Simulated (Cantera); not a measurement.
Cantera run:

```python
import numpy as np
import cantera as ct

gas_names = """
    Fe H H2 H2S S SH S2 S8
""".split()
cond_names = """
    Fe(a) Fe(c) Fe(d) Fe(L) FeS(a) FeS(b) FeS(c) FeS(L) FeS2(s) S(cr1) S(cr2) S(L)
""".split()


def load(file, names, dense=False):
    # The tables refer to 1 bar. Condensed volumes are neglected.
    table = {s.name: s for s in ct.Species.list_from_file(file)}
    out = []
    for n in names:
        d = dict(table[n].input_data)
        d["thermo"] = dict(d["thermo"], **{"reference-pressure": 1e5})
        if dense:
            d["equation-of-state"] = {"model": "constant-volume", "density": "1e6 g/cm^3"}
        out.append(ct.Species.from_dict(d))
    return out


gas = ct.Solution(thermo="ideal-gas", species=load("nasa_gas.yaml", gas_names))
cond = {s.name: ct.Solution(thermo="fixed-stoichiometry", species=[s], name=s.name)
        for s in load("nasa_condensed.yaml", cond_names, dense=True)}
atoms = {
    'FeS2': {'Fe': 1, 'S': 2},
    'H2': {'H': 2},
}
top_T = {'FeS2(s)': 1010}  # K; cautious upper limits of use, not melting points


def equilibrate(T, P, feed):
    n = {}
    for name, mol in feed.items():
        for a, k in atoms[name].items():
            n[a] = n.get(a, 0.0) + k * mol
    gas.TPX = T, P, n
    mass = sum(n.values()) * gas.mean_molecular_weight
    gas.equilibrate("TP")
    valid = [c for c in cond.values() if c.min_temp <= T <= top_T.get(c.name, c.max_temp)]
    mix = ct.Mixture([(gas, mass / gas.mean_molecular_weight)] + [(c, 0.0) for c in valid])
    mix.T, mix.P = T, P
    mix.equilibrate("TP", solver="vcs", rtol=1e-11, max_steps=5000)
    return mix


results = []
P = 46000  # Pa
for T in [1175, 1200, 1225, 1250, 1275, 1300, 1325, 1350, 1375, 1400, 1425, 1450, 1475, 1500]:
    for m in [14, 19, 26, 36, 50, 69, 96, 130, 180, 250, 350, 480, 660]:
        feed = {'FeS2': 1, 'H2': m}  # mol
        mix = equilibrate(T, P, feed)
        results.append((T, P, feed, dict(zip(mix.species_names, mix.species_moles))))

for T, P, feed, n in results:
    print(f"{T:7g} {feed['H2']:10.4g}  " + (" + ".join(c for c in cond_names if n.get(c, 0) > 1e-12) or "gas only"))
```

Output:

```
   1175         14  FeS(c)
   1175         19  FeS(c)
   1175         26  FeS(c)
   1175         36  FeS(c)
   1175         50  FeS(c)
   1175         69  FeS(c)
   1175         96  FeS(c)
   1175        130  FeS(c)
   1175        180  FeS(c)
   1175        250  FeS(c)
   1175        350  Fe(a) + FeS(c)
   1175        480  Fe(a) + FeS(c)
   1175        660  Fe(a)
   1200         14  FeS(c)
   1200         19  FeS(c)
   1200         26  FeS(c)
   1200         36  FeS(c)
   1200         50  FeS(c)
   1200         69  FeS(c)
   1200         96  FeS(c)
   1200        130  FeS(c)
   1200        180  FeS(c)
   1200        250  Fe(c) + FeS(c)
   1200        350  Fe(c) + FeS(c)
   1200        480  Fe(c)
   1200        660  Fe(c)
   1225         14  FeS(c)
   1225         19  FeS(c)
   1225         26  FeS(c)
   1225         36  FeS(c)
   1225         50  FeS(c)
   1225         69  FeS(c)
   1225         96  FeS(c)
   1225        130  FeS(c)
   1225        180  FeS(c)
   1225        250  Fe(c) + FeS(c)
   1225        350  Fe(c) + FeS(c)
   1225        480  Fe(c)
   1225        660  Fe(c)
   1250         14  FeS(c)
   1250         19  FeS(c)
   1250         26  FeS(c)
   1250         36  FeS(c)
   1250         50  FeS(c)
   1250         69  FeS(c)
   1250         96  FeS(c)
   1250        130  FeS(c)
   1250        180  FeS(c)
   1250        250  Fe(c) + FeS(c)
   1250        350  Fe(c) + FeS(c)
   1250        480  Fe(c)
   1250        660  Fe(c)
   1275         14  FeS(c)
   1275         19  FeS(c)
   1275         26  FeS(c)
   1275         36  FeS(c)
   1275         50  FeS(c)
   1275         69  FeS(c)
   1275         96  FeS(c)
   1275        130  FeS(c)
   1275        180  Fe(c) + FeS(c)
   1275        250  Fe(c) + FeS(c)
   1275        350  Fe(c)
   1275        480  Fe(c)
   1275        660  Fe(c)
   1300         14  FeS(c)
   1300         19  FeS(c)
   1300         26  FeS(c)
   1300         36  FeS(c)
   1300         50  FeS(c)
   1300         69  FeS(c)
   1300         96  FeS(c)
   1300        130  FeS(c)
   1300        180  Fe(c) + FeS(c)
   1300        250  Fe(c) + FeS(c)
   1300        350  Fe(c)
   1300        480  Fe(c)
   1300        660  Fe(c)
   1325         14  FeS(c)
   1325         19  FeS(c)
   1325         26  FeS(c)
   1325         36  FeS(c)
   1325         50  FeS(c)
   1325         69  FeS(c)
   1325         96  FeS(c)
   1325        130  Fe(c) + FeS(c)
   1325        180  Fe(c) + FeS(c)
   1325        250  Fe(c) + FeS(c)
   1325        350  Fe(c)
   1325        480  Fe(c)
   1325        660  Fe(c)
   1350         14  FeS(c)
   1350         19  FeS(c)
   1350         26  FeS(c)
   1350         36  FeS(c)
   1350         50  FeS(c)
   1350         69  FeS(c)
   1350         96  FeS(c)
   1350        130  Fe(c) + FeS(c)
   1350        180  Fe(c) + FeS(c)
   1350        250  Fe(c)
   1350        350  Fe(c)
   1350        480  Fe(c)
   1350        660  Fe(c)
   1375         14  FeS(c)
   1375         19  FeS(c)
   1375         26  FeS(c)
   1375         36  FeS(c)
   1375         50  FeS(c)
   1375         69  FeS(c)
   1375         96  FeS(c)
   1375        130  Fe(c) + FeS(c)
   1375        180  Fe(c) + FeS(c)
   1375        250  Fe(c)
   1375        350  Fe(c)
   1375        480  Fe(c)
   1375        660  Fe(c)
   1400         14  FeS(c)
   1400         19  FeS(c)
   1400         26  FeS(c)
   1400         36  FeS(c)
   1400         50  FeS(c)
   1400         69  FeS(c)
   1400         96  Fe(c) + FeS(c)
   1400        130  Fe(c) + FeS(c)
   1400        180  Fe(c) + FeS(c)
   1400        250  Fe(c)
   1400        350  Fe(c)
   1400        480  Fe(c)
   1400        660  Fe(c)
   1425         14  FeS(c)
   1425         19  FeS(c)
   1425         26  FeS(c)
   1425         36  FeS(c)
   1425         50  FeS(c)
   1425         69  FeS(c)
   1425         96  Fe(c) + FeS(c)
   1425        130  Fe(c) + FeS(c)
   1425        180  Fe(c)
   1425        250  Fe(c)
   1425        350  Fe(c)
   1425        480  Fe(c)
   1425        660  Fe(c)
   1450         14  FeS(c)
   1450         19  FeS(c)
   1450         26  FeS(c)
   1450         36  FeS(c)
   1450         50  FeS(c)
   1450         69  FeS(c)
   1450         96  Fe(c) + FeS(c)
   1450        130  Fe(c) + FeS(c)
   1450        180  Fe(c)
   1450        250  Fe(c)
   1450        350  Fe(c)
   1450        480  Fe(c)
   1450        660  Fe(c)
   1475         14  FeS(L)
   1475         19  FeS(L)
   1475         26  FeS(L)
   1475         36  FeS(L)
   1475         50  FeS(L)
   1475         69  FeS(L)
   1475         96  Fe(c) + FeS(L)
   1475        130  Fe(c) + FeS(L)
   1475        180  Fe(c)
   1475        250  Fe(c)
   1475        350  Fe(c)
   1475        480  Fe(c)
   1475        660  Fe(c)
   1500         14  FeS(L)
   1500         19  FeS(L)
   1500         26  FeS(L)
   1500         36  FeS(L)
   1500         50  FeS(L)
   1500         69  Fe(c) + FeS(L)
   1500         96  Fe(c) + FeS(L)
   1500        130  Fe(c) + FeS(L)
   1500        180  Fe(c)
   1500        250  Fe(c)
   1500        350  Fe(c)
   1500        480  Fe(c)
   1500        660  Fe(c)
```

Method: chemical equilibrium by Gibbs-energy minimisation in Cantera with the NASA 1993 tables (ideal gas, pure condensed phases). Metal and sulfide melt together well below either melting point, which pure phases cannot show. Mutual solubility and eutectic melting of coexisting phases are not modelled. FeS: taken at fixed stoichiometry.
